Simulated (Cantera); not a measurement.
Charge: 1 mol TEOS, 1.8 mol N2O, 13 mol N2.

Cantera equilibrium calculation (NASA polynomials, part measured and part estimated; ideal gas, pure solids and liquids). Candidate condensed phases: C, C6H6, C7H8, C8H18, H2O, Si, SiC, SiO2, Si2N2O, Si3N4; 151 gas species. The feed counts by its element totals alone. Mutual solubility and eutectic melting of coexisting phases are not modelled. The tables hold silica as quartz up to 1696 K and as liquid above; real silica turns to tridymite and cristobalite and melts near 1996 K. Rates play no part.

Q: What condenses at these points (T in K, P in Pa): (1900, 5); (1300, 3700); (1900, 26); (2100, 26); (1100, 140); (500, 100000); (2100, 3700); (1900, 3700)?

A: 
| T (K) | P in Pa | condensed phases | Si condensed (%) |
|---|---|---|---|
| 1900 | 5 | C + SiC | 64.0 |
| 1300 | 3700 | C + Si2N2O | 100.0 |
| 1900 | 26 | C + SiC | 89.8 |
| 2100 | 26 | C | 0.0 |
| 1100 | 140 | C + SiO2 + Si2N2O | 100.0 |
| 500 | 100000 | C + SiO2 | 100.0 |
| 2100 | 3700 | C + SiC | 92.3 |
| 1900 | 3700 | C + SiC | 95.8 |
